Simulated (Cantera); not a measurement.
An isothermal, constant-pressure homogeneous reactor starts with 63.4 % CH4, 36.2 % CO2, 0.393 % N2, at 1473 K and 0.140 bar.

Cantera simulation using GRI-Mech 3.0 (53 species, 325 reactions); the numbers are that mechanism's predictions, not measurements. GRI-Mech 3.0 stops at C3 and has no aromatics, soot or wall deposition, so with more carbon than oxygen in the feed, carbon stays in small species such as C2H2 where larger ones or solid carbon would form.

One state of this run: x CH4 = 0.561; x CO2 = 0.345; x CH2 = 8.68e-9; x CH2CO = 3.70e-7; x HCO = 1.08e-9; x CO = 0.00298. x: mole fraction; the columns are a selection and need not sum to one.

Q: Which value of t (s) does it belong to?
A) 0.248
B) 0.0421
C) 50.9
D) 0.00121

A: A, 0.248
